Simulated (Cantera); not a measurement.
Standard-state values (1 bar) from the NASA 1993 polynomials, evaluated with Cantera. Values are per mole of reaction as written; species without (g) are pure solids or liquids, kept so even where they would boil at 1 bar.

Q: Between 423 and 598 K, where is each reaction favourable under standard conditions?
- 2 S + Ni₃S₂ → Ni₃S₄
- 6 NiS → Ni₃S₂ + Ni₃S₄

A: 
- 2 S + Ni₃S₂ → Ni₃S₄: ΔG° is -80 kJ at 423 K and -75 kJ at 598 K; it stays negative (K > 1). ΔH° is -93 kJ and ΔS° -30 J/K at 598 K.
- 6 NiS → Ni₃S₂ + Ni₃S₄: ΔG° is 9 kJ at 423 K and 8 kJ at 598 K; it stays positive (K < 1). ΔH° is 12 kJ and ΔS° 6 J/K at 598 K.
